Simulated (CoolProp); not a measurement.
The fluid at 335.24 K and 2.42 MPa (liquid) is heated at constant pressure to 420 K. The same conditions are run with several fluids, on thermodynamics alone (safety and materials aside).

The numbers come from the reference Helmholtz-energy equation of state of each fluid (n-nonane: Lemmon 2006; octamethyltrisiloxane (MDM): Thol 2017; n-perfluoropentane: Gao 2022; acetone: Lemmon 2006; R227EA: Lemmon 2016) in CoolProp.

Problem. Rank n-nonane, octamethyltrisiloxane (MDM), n-perfluoropentane, acetone, R227EA by heat (kJ/kg), highest first.

Solution. n-nonane (214), acetone (204), octamethyltrisiloxane (MDM) (167), R227EA (165), n-perfluoropentane (105)

```tsv
fluid	final phase	final density (kg/m³)
n-nonane	liquid	617
octamethyltrisiloxane (MDM)	liquid	692
n-perfluoropentane	liquid	972
acetone	liquid	630
R227EA	gas	149
```
